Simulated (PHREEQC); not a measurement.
Predominance of Fe at 40 °C: total Fe 1e-08 mol/kgw, in an inert sodium salt; pH is set by adding NaOH or an inert acid, and the ionic strength runs from 0.0010 to 0.044 mol/kgw over the map. No CO2 enters from the air. The second axis is log10 of total F in mol/kgw; Fe is present as Fe(3), under 0.21 atm of O2. The run lets Hematite precipitate or redissolve, and no other solid.  Each point names the form that holds most of the Fe.

All values are PHREEQC results (ion-association model, wateq4f.dat), not measurements.

```
log total F | pH from 2 to 12 in steps of 0.83
  -2.6 | 3  3  5  1  1  1  1  1  1  1  1  1  1
 -3.02 | 3  3  1  1  1  1  1  1  1  1  1  1  1
 -3.43 | 4  3  1  1  1  1  1  1  1  1  1  1  1
 -3.85 | 4  1  1  1  1  1  1  1  1  1  1  1  1
 -4.27 | 4  1  1  1  1  1  1  1  1  1  1  1  1
 -4.68 | 4  1  1  1  1  1  1  1  1  1  1  1  1
  -5.1 | 2  1  1  1  1  1  1  1  1  1  1  1  1
 -5.52 | 2  1  1  1  1  1  1  1  1  1  1  1  1
 -5.93 | 2  1  1  1  1  1  1  1  1  1  1  1  1
 -6.35 | 2  1  1  1  1  1  1  1  1  1  1  1  1
 -6.77 | 2  1  1  1  1  1  1  1  1  1  1  1  1
 -7.18 | 2  1  1  1  1  1  1  1  1  1  1  1  1
  -7.6 | 2  1  1  1  1  1  1  1  1  1  1  1  1
```

Key: 1 = Hematite (solid), 2 = Fe+3, 3 = FeF2+, 4 = FeF+2, 5 = FeF3 (aq).

Phases and species missing from the database can't appear, and slow reactions may keep a real system off this map. Away from 25 °C the constants follow the database's enthalpies or fits; those with neither stay at their 25 °C values. Fluoro complexes past AlF4- and FeF3 are missing from the database.
